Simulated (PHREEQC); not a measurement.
PHREEQC input (Pitzer model, pitzer.dat):

```
SOLUTION 1
  temp 25
  units mol/kgw
  pH 7 charge
  Cl 6.51
  Li 5.7
END
```

Output (species under 1e-08 mol/kgw left out):

```
Initial solution 1.

-----------------------------Solution composition------------------------------

	Elements           Molality       Moles

	Cl                6.510e+00   6.510e+00
	Li                5.700e+00   5.700e+00

----------------------------Description of solution----------------------------

                                       pH  =  -1.241      Charge balance
                                       pe  =   4.000
    Specific Conductance (µS/cm,  25°C)  = 310704
                        Density (g/cm³)  =   1.11961
                               Volume (L)  =   1.13537
                        Activity of water  =   0.641
                 Ionic strength (mol/kgw)  =   6.510e+00
                       Mass of water (kg)  =   1.000e+00
                 Total alkalinity (eq/kg)  =  -8.100e-01
                       Temperature (°C)  =  25.00
                  Electrical balance (eq)  =  -2.544e-15
 Percent error, 100*(Cat-|An|)/(Cat+|An|)  =  -0.00
                               Iterations  =  20
                         Gamma iterations  =   6
                      Osmotic coefficient  =   1.89899
                         Density of water  =   0.99704
                                  Total H  = 1.118224e+02
                                  Total O  = 5.550622e+01

----------------------------Distribution of species----------------------------

                                                    MacInnes  MacInnes
                                MacInnes       Log       Log       Log    mole V
   Species          Molality    Activity  Molality  Activity     Gamma  cm³/mol

   H+              8.100e-01   1.743e+01    -0.092     1.241     1.333      0.00
   H2O             5.551e+01   6.406e-01     1.744    -0.193     0.000     18.07
Cl            6.510e+00
   Cl-             6.510e+00   4.063e+00     0.814     0.609    -0.205     20.17
Li            5.700e+00
   Li+             5.700e+00   9.696e+01     0.756     1.987     1.231      0.19

------------------------------Saturation indices-------------------------------

  Phase               SI** log IAP   log K(298 K,   1 atm)

  H2O(g)           -1.70     -0.19    1.50  H2O

**For a gas, SI = log10(fugacity). Fugacity = pressure * phi / 1 atm.
  For ideal gases, phi = 1.
```

No solid was allowed to form. Complexes and solids missing from the database can't appear. In brines, pH and single-ion activities rest on the MacInnes convention. Rows of some solids may be left out of the saturation table. The pe isn't typed and stays at its default of 4, so the indices of metals, sulfur and redox gases mean little.
